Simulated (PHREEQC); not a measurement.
PHREEQC input (Pitzer model, pitzer.dat):

```
SOLUTION 1
  temp 25
  pressure 50
  units mol/kgw
  pH 7 charge
  Br 2.5
  Li 2.5
  Cl 1.5
  Ca 0.75
END
```

Output (species under 1e-10 mol/kgw left out):

```
Initial solution 1.

-----------------------------Solution composition------------------------------

	Elements           Molality       Moles

	Br                2.500e+00   2.500e+00
	Ca                7.500e-01   7.500e-01
	Cl                1.500e+00   1.500e+00
	Li                2.500e+00   2.500e+00

----------------------------Description of solution----------------------------

                                       pH  =   6.045      Charge balance
                                       pe  =   4.000
    Specific Conductance (µS/cm,  25°C)  = 162037
                        Density (g/cm³)  =   1.19781
                               Volume (L)  =   1.08561
                        Activity of water  =   0.822
                 Ionic strength (mol/kgw)  =   4.750e+00
                       Mass of water (kg)  =   1.000e+00
                 Total alkalinity (eq/kg)  =  -1.079e-17
                       Temperature (°C)  =  25.00
                           Pressure (atm)  = 50.00
                  Electrical balance (eq)  =   1.576e-13
 Percent error, 100*(Cat-|An|)/(Cat+|An|)  =   0.00
                               Iterations  =   8
                         Gamma iterations  =   5
                      Osmotic coefficient  =   1.49985
                         Density of water  =   0.99925
                                  Total H  = 1.110124e+02
                                  Total O  = 5.550622e+01

----------------------------Distribution of species----------------------------

                                                    MacInnes  MacInnes
                                MacInnes       Log       Log       Log    mole V
   Species          Molality    Activity  Molality  Activity     Gamma  cm³/mol

   H+              1.643e-07   9.019e-07    -6.784    -6.045     0.740      0.00
   OH-             1.643e-07   9.503e-09    -6.784    -8.022    -1.238      3.25
   H2O             5.551e+01   8.221e-01     1.744    -0.085     0.000     18.03
Br            2.500e+00
   Br-             2.500e+00   1.827e+00     0.398     0.262    -0.136     26.13
Ca            7.500e-01
   Ca+2            7.500e-01   2.070e+00    -0.125     0.316     0.441    -14.43
Cl            1.500e+00
   Cl-             1.500e+00   8.835e-01     0.176    -0.054    -0.230     19.90
Li            2.500e+00
   Li+             2.500e+00   9.476e+00     0.398     0.977     0.579      0.20

------------------------------Saturation indices-------------------------------

  Phase               SI** log IAP   log K(298 K,  50 atm)

  H2O(g)           -1.57     -0.09    1.49  H2O
  Portlandite     -10.55    -15.73   -5.18  Ca(OH)2

**For a gas, SI = log10(fugacity). Fugacity = pressure * phi / 1 atm.
  For ideal gases, phi = 1.
```

No solid was allowed to form. Species that the database lacks are ignored. Under pressure, the constants of complexes without a molar volume in the database are unreliable. Rows of some solids may be left out of the saturation table. The pe isn't typed and stays at its default of 4, so the indices of metals, sulfur and redox gases mean little. Solids without a molar volume get a wrong pressure term in the table.
